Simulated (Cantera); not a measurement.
Input (Python, Cantera) and output of one run.

```python
import numpy as np
import cantera as ct

gas_names = """
    C CF CF2 CF3 CF4 CH CHF3 CH2 CH2F2 CH3 CH3F CH4 C2 C2F2 C2F4 C2H C2HF C2H2,acetylene C2H2,vinylidene
    C2H3,vinyl C2H4 C2H5 C2H6 C3 C3H3,propargyl C3H4,allene C3H4,propyne C3H4,cyclo- C3H5,allyl
    C3H6,propylene C3H6,cyclo- C3H7,n-propyl C3H7,i-propyl C3H8 C4 C4H2 C4H4,1,3-cyclo- C4H6,butadiene
    C4H6,2-butyne C4H6,cyclo- C4H8,1-butene C4H8,cis2-buten C4H8,tr2-butene C4H8,isobutene C4H8,cyclo-
    C4H9,n-butyl C4H9,i-butyl C4H9,s-butyl C4H9,t-butyl C4H10,isobutane C4H10,n-butane C5 C5H6,1,3cyclo-
    C5H8,cyclo- C5H10,1-pentene C5H10,cyclo- C5H11,pentyl C5H11,t-pentyl C5H12,n-pentane C5H12,i-pentane
    CH3C(CH3)2CH3 C6H2 C6H5,phenyl C6H6 C6H10,cyclo- C6H12,1-hexene C6H12,cyclo- C6H13,n-hexyl
    C7H7,benzyl C7H8 C7H14,1-heptene C7H15,n-heptyl C7H16,n-heptane C8H8,styrene C8H10,ethylbenz
    C8H16,1-octene C8H17,n-octyl C8H18,isooctane C8H18,n-octane C9H19,n-nonyl C10H8,naphthale
    C10H21,n-decyl C12H9,o-bipheny C12H10,bipheny F F2 H HF H2 H2F2 H3F3 H4F4 H5F5 H6F6 H7F7 Si SiC SiC2
    SiC4H12 SiF SiF2 SiF3 SiF4 SiH SiHF3 SiH2 SiH2F2 SiH3 SiH3F SiH4 Si2 Si2C Si3
""".split()
cond_names = """
    C(gr) C6H6(L) C7H8(L) C8H18(L),n-octa Si(cr) Si(L) SiC(b)
""".split()


def load(file, names, dense=False):
    # The tables refer to 1 bar. Condensed volumes are neglected.
    table = {s.name: s for s in ct.Species.list_from_file(file)}
    out = []
    for n in names:
        d = dict(table[n].input_data)
        d["thermo"] = dict(d["thermo"], **{"reference-pressure": 1e5})
        if dense:
            d["equation-of-state"] = {"model": "constant-volume", "density": "1e6 g/cm^3"}
        out.append(ct.Species.from_dict(d))
    return out


gas = ct.Solution(thermo="ideal-gas", species=load("nasa_gas.yaml", gas_names))
cond = {s.name: ct.Solution(thermo="fixed-stoichiometry", species=[s], name=s.name)
        for s in load("nasa_condensed.yaml", cond_names, dense=True)}
atoms = {
    'c-C4F8': {'C': 4, 'F': 8},
    'H2': {'H': 2},
    'Si': {'Si': 1},
}
top_T = {'C(gr)': 4500, 'SiC(b)': 3050}  # K; cautious upper limits of use, not melting points


def equilibrate(T, P, feed):
    n = {}
    for name, mol in feed.items():
        for a, k in atoms[name].items():
            n[a] = n.get(a, 0.0) + k * mol
    gas.TPX = T, P, n
    mass = sum(n.values()) * gas.mean_molecular_weight
    gas.equilibrate("TP")
    valid = [c for c in cond.values() if c.min_temp <= T <= top_T.get(c.name, c.max_temp)]
    mix = ct.Mixture([(gas, mass / gas.mean_molecular_weight)] + [(c, 0.0) for c in valid])
    mix.T, mix.P = T, P
    mix.equilibrate("TP", solver="vcs", rtol=1e-11, max_steps=5000)
    return mix


results = []
feed = {'c-C4F8': 1, 'H2': 0.088, 'Si': 0.064}  # mol
T = 3325  # K
P = 10  # Pa
mix = equilibrate(T, P, feed)
results.append((T, P, feed, dict(zip(mix.species_names, mix.species_moles))))
x = sorted(zip(gas.X, gas.species_names), reverse=True)
print(f"T = {T:g} K  P = {P:g} Pa  gas = {mix.phase_moles(0):.4g} mol")
print("   x: " + "  ".join(f"{s} {v:.3e}" for v, s in x if v > 1e-06))
print("   condensed (mol): " + ("  ".join(f"{mix.phase(i).name} {mix.phase_moles(i):.4g}"
      for i in range(1, mix.n_phases) if mix.phase_moles(i) > 1e-12) or "none"))
```

Output:

```
T = 3325 K  P = 10 Pa  gas = 11.97 mol
   x: F 6.625e-01  C 2.989e-01  H 1.412e-02  C2 1.003e-02  Si 5.110e-03  CF 5.091e-03  C3 3.367e-03  HF 5.863e-04  SiF 2.069e-04  SiF2 1.899e-05  SiC2 9.956e-06  CF2 2.262e-06  SiC 1.913e-06
   condensed (mol): none
```

These are equilibrium values from Cantera (NASA tables, ideal gas, pure condensed phases), not measurements of a reactor. The feed counts by its element totals alone. The tables' values for SiF, SiF2 are old estimates; treat these amounts as uncertain.
